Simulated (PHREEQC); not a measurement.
Consider water at 25 °C with 1.6 mmol/kgw Na3PO4, 150 mmol/kgw NaCl and 120 mmol/kgw NaHCO3. Closed to the air; pH follows from the charge balance.

Equilibrium calculation in PHREEQC: ion-association model, phreeqc.dat.

Each row changes one thing in this solution. No solid was allowed to form.

| case | pH | ionic strength (mol/kgw) | Na+ (mol/kgw) | HPO4-2 (mol/kgw) | NaHPO4- (mol/kgw) | H2PO4- (mol/kgw) | SI of Halite (NaCl) |
|---|---|---|---|---|---|---|---|
| as made | 8.02 | 0.267 | 0.265 | 0.00134 | 0.000187 | 7.56e-5 | -3.26 |
| NaHCO3 left out | 10.98 | 0.157 | 0.155 | 0.00121 | 0.000118 | 8.66e-8 | -3.46 |
| temperature from 25 to 35 °C | 7.87 | 0.267 | 0.265 | 0.00132 | 0.000181 | 9.89e-5 | -3.28 |
| Na3PO4 from 0.0016 to 0.016 mol/kgw | 8.74 | 0.319 | 0.298 | 0.0138 | 0.00205 | 0.000142 | -3.22 |
| Na3PO4 from 0.0016 to 0.00032 mol/kgw | 7.90 | 0.263 | 0.262 | 0.000264 | 3.66e-5 | 1.98e-5 | -3.27 |
| temperature from 25 to 60 °C | 7.57 | 0.266 | 0.264 | 0.00127 | 0.000164 | 0.000161 | -3.31 |
| 0.0059 mol/kgw NaF added | 8.02 | 0.273 | 0.270 | 0.00133 | 0.000189 | 7.57e-5 | -3.26 |

Species that the database lacks are ignored. Constants without temperature data keep their 25 °C values here.
